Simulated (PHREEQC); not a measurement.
Consider water at 75 °C with 0.0068 mol MnSO4, 0.0034 mol H3AsO4 and 0.00074 mol NaHCO3 per kg of water. Closed to the air; pH follows from the charge balance.

The numbers come from PHREEQC with the ion-association model, wateq4f.dat.

This is a speciation only: nothing precipitates in the calculation.

Q: What pH, ionic strength does the model give?

A: pH 3.00; ionic strength 0.0194 mol/kgw.

Q: In which forms is Na present?

A: Na+ 99 %, NaSO4- 1.3 % of the Na.

Constants without temperature data keep their 25 °C values here. The database has no arsenate complexes of Mn.
